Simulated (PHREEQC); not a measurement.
Make-up at 27 °C: 4 mmol/kgw KI, 0.14 mmol/kgw Na3PO4 and 0.63 mmol/kgw NaHF2. It is in equilibrium with CO2 at log p = -1 (atm). Otherwise closed; pH follows from the charge balance.

Equilibrium calculation in PHREEQC: ion-association model, wateq4f.dat.

No solid was allowed to form.

Question: Estimate the pH.

Answer: pH 3.86.

Question: In which forms is F present?

Answer: F- 83 %, HF 17 % of the F.

H3PO4, which wateq4f.dat lacks, is added to it with the constant of phreeqc.dat.
